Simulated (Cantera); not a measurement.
Input (Python, Cantera) and output of one run.

```python
import numpy as np
import cantera as ct

gas_names = [...]  # 123 gases of nasa_gas.yaml made of C, H, O, Si
cond_names = """
    C(gr) C6H6(L) C7H8(L) C8H18(L),n-octa H2O(s) H2O(L) Si(cr) Si(L) SiC(b) SiO2(Lqz) SiO2(hqz) SiO2(L)
""".split()


# ... load() reads the species with a 1 bar reference pressure and builds the phases ...
atoms = {
    'SiO2': {'Si': 1, 'O': 2},
    'C': {'C': 1},
    'H2': {'H': 2},
}
top_T = {'C(gr)': 4500, 'SiC(b)': 3050}  # K; cautious upper limits of use, not melting points


# ... equilibrate(T, P, feed) seeds the gas with the atoms and calls Mixture.equilibrate('TP', solver="vcs", rtol=1e-11, max_steps=5000) ...
results = []
P = 8500  # Pa
for T in [1123, 1173, 1223, 1273, 1323, 1373, 1423, 1473, 1523, 1573, 1623]:
    for m in [2.3, 4.2, 6.1, 8, 9.9, 12, 14, 16, 17, 19]:
        feed = {'SiO2': 1, 'C': 1, 'H2': m}  # mol
        mix = equilibrate(T, P, feed)
        results.append((T, P, feed, dict(zip(mix.species_names, mix.species_moles))))

for T, P, feed, n in results:
    print(f"{T:7g} {feed['H2']:10.4g}  " + (" + ".join(c for c in cond_names if n.get(c, 0) > 1e-12) or "gas only"))
```

Output:

```
   1123        2.3  C(gr) + SiC(b) + SiO2(hqz)
   1123        4.2  C(gr) + SiC(b) + SiO2(hqz)
   1123        6.1  C(gr) + SiC(b) + SiO2(hqz)
   1123          8  C(gr) + SiC(b) + SiO2(hqz)
   1123        9.9  C(gr) + SiC(b) + SiO2(hqz)
   1123         12  C(gr) + SiC(b) + SiO2(hqz)
   1123         14  C(gr) + SiC(b) + SiO2(hqz)
   1123         16  C(gr) + SiC(b) + SiO2(hqz)
   1123         17  C(gr) + SiC(b) + SiO2(hqz)
   1123         19  C(gr) + SiC(b) + SiO2(hqz)
   1173        2.3  C(gr) + SiC(b) + SiO2(hqz)
   1173        4.2  C(gr) + SiC(b) + SiO2(hqz)
   1173        6.1  C(gr) + SiC(b) + SiO2(hqz)
   1173          8  C(gr) + SiC(b) + SiO2(hqz)
   1173        9.9  C(gr) + SiC(b) + SiO2(hqz)
   1173         12  C(gr) + SiC(b) + SiO2(hqz)
   1173         14  C(gr) + SiC(b) + SiO2(hqz)
   1173         16  C(gr) + SiC(b) + SiO2(hqz)
   1173         17  C(gr) + SiC(b) + SiO2(hqz)
   1173         19  C(gr) + SiC(b) + SiO2(hqz)
   1223        2.3  C(gr) + SiC(b) + SiO2(hqz)
   1223        4.2  C(gr) + SiC(b) + SiO2(hqz)
   1223        6.1  C(gr) + SiC(b) + SiO2(hqz)
   1223          8  C(gr) + SiC(b) + SiO2(hqz)
   1223        9.9  C(gr) + SiC(b) + SiO2(hqz)
   1223         12  C(gr) + SiC(b) + SiO2(hqz)
   1223         14  C(gr) + SiC(b) + SiO2(hqz)
   1223         16  C(gr) + SiC(b) + SiO2(hqz)
   1223         17  C(gr) + SiC(b) + SiO2(hqz)
   1223         19  C(gr) + SiC(b) + SiO2(hqz)
   1273        2.3  C(gr) + SiC(b) + SiO2(hqz)
   1273        4.2  C(gr) + SiC(b) + SiO2(hqz)
   1273        6.1  C(gr) + SiC(b) + SiO2(hqz)
   1273          8  C(gr) + SiC(b) + SiO2(hqz)
   1273        9.9  C(gr) + SiC(b) + SiO2(hqz)
   1273         12  C(gr) + SiC(b) + SiO2(hqz)
   1273         14  C(gr) + SiC(b) + SiO2(hqz)
   1273         16  C(gr) + SiC(b) + SiO2(hqz)
   1273         17  C(gr) + SiC(b) + SiO2(hqz)
   1273         19  C(gr) + SiC(b) + SiO2(hqz)
   1323        2.3  C(gr) + SiC(b) + SiO2(hqz)
   1323        4.2  C(gr) + SiC(b) + SiO2(hqz)
   1323        6.1  C(gr) + SiC(b) + SiO2(hqz)
   1323          8  C(gr) + SiC(b) + SiO2(hqz)
   1323        9.9  C(gr) + SiC(b) + SiO2(hqz)
   1323         12  C(gr) + SiC(b) + SiO2(hqz)
   1323         14  C(gr) + SiC(b) + SiO2(hqz)
   1323         16  C(gr) + SiC(b) + SiO2(hqz)
   1323         17  C(gr) + SiC(b) + SiO2(hqz)
   1323         19  C(gr) + SiC(b) + SiO2(hqz)
   1373        2.3  C(gr) + SiC(b) + SiO2(hqz)
   1373        4.2  C(gr) + SiC(b) + SiO2(hqz)
   1373        6.1  C(gr) + SiC(b) + SiO2(hqz)
   1373          8  C(gr) + SiC(b) + SiO2(hqz)
   1373        9.9  C(gr) + SiC(b) + SiO2(hqz)
   1373         12  C(gr) + SiC(b) + SiO2(hqz)
   1373         14  C(gr) + SiC(b) + SiO2(hqz)
   1373         16  C(gr) + SiC(b) + SiO2(hqz)
   1373         17  C(gr) + SiC(b) + SiO2(hqz)
   1373         19  C(gr) + SiC(b) + SiO2(hqz)
   1423        2.3  C(gr) + SiC(b) + SiO2(hqz)
   1423        4.2  C(gr) + SiC(b) + SiO2(hqz)
   1423        6.1  C(gr) + SiC(b) + SiO2(hqz)
   1423          8  C(gr) + SiC(b) + SiO2(hqz)
   1423        9.9  SiC(b) + SiO2(hqz)
   1423         12  SiC(b) + SiO2(hqz)
   1423         14  SiC(b) + SiO2(hqz)
   1423         16  SiC(b) + SiO2(hqz)
   1423         17  SiC(b) + SiO2(hqz)
   1423         19  SiC(b) + SiO2(hqz)
   1473        2.3  C(gr) + SiC(b) + SiO2(hqz)
   1473        4.2  SiC(b) + SiO2(hqz)
   1473        6.1  SiC(b) + SiO2(hqz)
   1473          8  SiC(b) + SiO2(hqz)
   1473        9.9  SiC(b) + SiO2(hqz)
   1473         12  SiC(b) + SiO2(hqz)
   1473         14  SiC(b) + SiO2(hqz)
   1473         16  SiC(b) + SiO2(hqz)
   1473         17  SiC(b) + SiO2(hqz)
   1473         19  SiC(b) + SiO2(hqz)
   1523        2.3  SiC(b) + SiO2(hqz)
   1523        4.2  SiC(b) + SiO2(hqz)
   1523        6.1  SiC(b) + SiO2(hqz)
   1523          8  SiC(b) + SiO2(hqz)
   1523        9.9  SiC(b) + SiO2(hqz)
   1523         12  SiC(b) + SiO2(hqz)
   1523         14  SiC(b) + SiO2(hqz)
   1523         16  SiC(b) + SiO2(hqz)
   1523         17  SiC(b) + SiO2(hqz)
   1523         19  SiC(b) + SiO2(hqz)
   1573        2.3  SiC(b) + SiO2(hqz)
   1573        4.2  SiC(b) + SiO2(hqz)
   1573        6.1  SiC(b) + SiO2(hqz)
   1573          8  SiC(b) + SiO2(hqz)
   1573        9.9  SiC(b) + SiO2(hqz)
   1573         12  SiC(b) + SiO2(hqz)
   1573         14  SiC(b) + SiO2(hqz)
   1573         16  SiC(b) + SiO2(hqz)
   1573         17  SiC(b) + SiO2(hqz)
   1573         19  SiC(b) + SiO2(hqz)
   1623        2.3  SiC(b) + SiO2(hqz)
   1623        4.2  SiC(b) + SiO2(hqz)
   1623        6.1  SiC(b) + SiO2(hqz)
   1623          8  SiC(b) + SiO2(hqz)
   1623        9.9  SiC(b) + SiO2(hqz)
   1623         12  SiC(b) + SiO2(hqz)
   1623         14  SiC(b) + SiO2(hqz)
   1623         16  SiC(b) + SiO2(hqz)
   1623         17  SiC(b) + SiO2(hqz)
   1623         19  SiC(b) + SiO2(hqz)
```

Cantera equilibrium calculation (NASA polynomials, part measured and part estimated; ideal gas, pure solids and liquids). Mutual solubility and eutectic melting of coexisting phases are not modelled. The tables hold silica as quartz up to 1696 K and as liquid above; real silica turns to tridymite and cristobalite and melts near 1996 K.
